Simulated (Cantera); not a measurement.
A Cantera script and what it prints.

```python
import numpy as np
import cantera as ct

gas_names = """
    H2 NO2 H2O
""".split()
cond_names = """
    Cr2O3(s) Cr2O3(L) CrN(s)
""".split()


# ... load() reads the species with a 1 bar reference pressure and builds the phases ...
species = {s.name: s for s in load("nasa_gas.yaml", gas_names) + load("nasa_condensed.yaml", cond_names)}
# Each term lists the table entries of one substance; the one whose range holds T is used.
reactions = {
    '7 H2(g) + 2 NO2(g) + Cr2O3 = 2 CrN + 7 H2O(g)':
        [(-7, ['H2']), (-2, ['NO2']), (-1, ['Cr2O3(s)', 'Cr2O3(L)']), (2, ['CrN(s)']), (7, ['H2O'])],
}


def pick(names, T):
    return next(species[n] for n in names if species[n].thermo.min_temp <= T <= species[n].thermo.max_temp)


results = []
for label, terms in reactions.items():
    print(label)
    print("     T/K   dH/kJ  dS/(J/K)   dG/kJ   log10 K")
    for T in [550, 700, 850, 1000, 1150, 1300, 1450]:
        used = [(nu, pick(names, T)) for nu, names in terms]
        dH = sum(nu * s.thermo.h(T) for nu, s in used) / 1e6
        dS = sum(nu * s.thermo.s(T) for nu, s in used) / 1e3
        dG = dH - T * dS / 1e3
        logK = -dG * 1e6 / (ct.gas_constant * T * np.log(10))
        results.append((label, T, dH, dS, dG, logK, [s.name for _, s in used]))
        print(f"{T:8g} {dH:8.1f} {dS:8.1f} {dG:8.1f} {logK:8.2f}")
```

It prints:

```
7 H2(g) + 2 NO2(g) + Cr2O3 = 2 CrN + 7 H2O(g)
     T/K   dH/kJ  dS/(J/K)   dG/kJ   log10 K
     550   -876.3   -116.6   -812.2    77.13
     700   -885.6   -131.6   -793.5    59.21
     850   -894.4   -143.0   -772.9    47.49
    1000   -902.4   -151.6   -750.7    39.21
    1150   -909.2   -158.0   -727.5    33.04
    1300   -914.9   -162.7   -703.4    28.26
    1450   -919.7   -166.2   -678.8    24.45
```

Source: NASA polynomial tables (part measured, part estimated), evaluated in Cantera. Condensed species are held in their standard states even where they would react or evaporate.
